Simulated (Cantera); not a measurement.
Cantera run:

```python
import numpy as np
import cantera as ct

gas_names = """
    C CF CF2 CF3 CF4 C2 C2F2 C2F4 C3 C4 C5 F F2
""".split()
cond_names = """
    C(gr)
""".split()


def load(file, names, dense=False):
    # The tables refer to 1 bar. Condensed volumes are neglected.
    table = {s.name: s for s in ct.Species.list_from_file(file)}
    out = []
    for n in names:
        d = dict(table[n].input_data)
        d["thermo"] = dict(d["thermo"], **{"reference-pressure": 1e5})
        if dense:
            d["equation-of-state"] = {"model": "constant-volume", "density": "1e6 g/cm^3"}
        out.append(ct.Species.from_dict(d))
    return out


gas = ct.Solution(thermo="ideal-gas", species=load("nasa_gas.yaml", gas_names))
cond = {s.name: ct.Solution(thermo="fixed-stoichiometry", species=[s], name=s.name)
        for s in load("nasa_condensed.yaml", cond_names, dense=True)}
atoms = {
    'C2F6': {'C': 2, 'F': 6},
    'F2': {'F': 2},
}
top_T = {'C(gr)': 4500}  # K; cautious upper limits of use, not melting points


def equilibrate(T, P, feed):
    n = {}
    for name, mol in feed.items():
        for a, k in atoms[name].items():
            n[a] = n.get(a, 0.0) + k * mol
    gas.TPX = T, P, n
    mass = sum(n.values()) * gas.mean_molecular_weight
    gas.equilibrate("TP")
    valid = [c for c in cond.values() if c.min_temp <= T <= top_T.get(c.name, c.max_temp)]
    mix = ct.Mixture([(gas, mass / gas.mean_molecular_weight)] + [(c, 0.0) for c in valid])
    mix.T, mix.P = T, P
    mix.equilibrate("TP", solver="vcs", rtol=1e-11, max_steps=5000)
    return mix


results = []
feed = {'C2F6': 1, 'F2': 0.036}  # mol
P = 1600  # Pa
for T in [1123, 1273, 1423, 1573, 1723, 1873, 2023, 2173, 2323, 2473, 2623, 2773]:
    mix = equilibrate(T, P, feed)
    results.append((T, P, feed, dict(zip(mix.species_names, mix.species_moles))))

top = {s: max(r[3][s] / sum(r[3][g] for g in gas_names) for r in results) for s in gas_names}
cols = sorted((s for s in top if top[s] > 0.001), key=lambda s: -top[s])[:8]
seen = [c for c in cond_names if any(r[3].get(c, 0) > 1e-12 for r in results)]
print("log10 of partial pressures in bar; condensed amounts in mol")
print(f"{'T/K':>10s}" + "".join(f"{s[:9]:>10s}" for s in cols + seen))
for T, P, feed, n in results:
    ng = sum(n[g] for g in gas_names)
    print(f"{T:10.4g}" + "".join(f"{np.log10(max(n[s] / ng * P / 1e5, 1e-99)):10.3f}" for s in cols)
          + "".join(f"{n.get(c, 0):10.4g}" for c in seen))
```

It prints:

```
log10 of partial pressures in bar; condensed amounts in mol
       T/K       CF4         F       CF2        CF       CF3        C3     C(gr)
      1123    -1.796    -9.852    -8.550   -15.622    -8.510   -27.474     0.482
      1273    -1.796    -8.119    -7.007   -12.953    -7.261   -22.900     0.482
      1423    -1.796    -6.750    -5.794   -10.851    -6.278   -19.302    0.4819
      1573    -1.796    -5.642    -4.816    -9.154    -5.485   -16.399    0.4813
      1723    -1.799    -4.728    -4.014    -7.756    -4.833   -14.010    0.4775
      1873    -1.813    -3.962    -3.348    -6.587    -4.295   -12.011    0.4617
      2023    -1.860    -3.318    -2.801    -5.603    -3.865   -10.314    0.4096
      2173    -2.002    -2.788    -2.383    -4.782    -3.572    -8.857    0.2724
      2323    -2.368    -2.387    -2.141    -4.129    -3.499    -7.594   0.03188
      2473    -3.085    -2.133    -2.130    -3.658    -3.733    -6.492         0
      2623    -4.052    -1.992    -2.285    -3.322    -4.189    -5.513    0.3605
      2773    -5.116    -1.916    -2.527    -3.076    -4.748    -4.646    0.7482
```

Method: chemical equilibrium by Gibbs-energy minimisation in Cantera with the NASA 1993 tables (ideal gas, pure condensed phases). The feed counts by its element totals alone. The tables' values for C2F4 are old estimates; treat these amounts as uncertain. Gases not in the tables: C2F6 and larger saturated fluorocarbons.
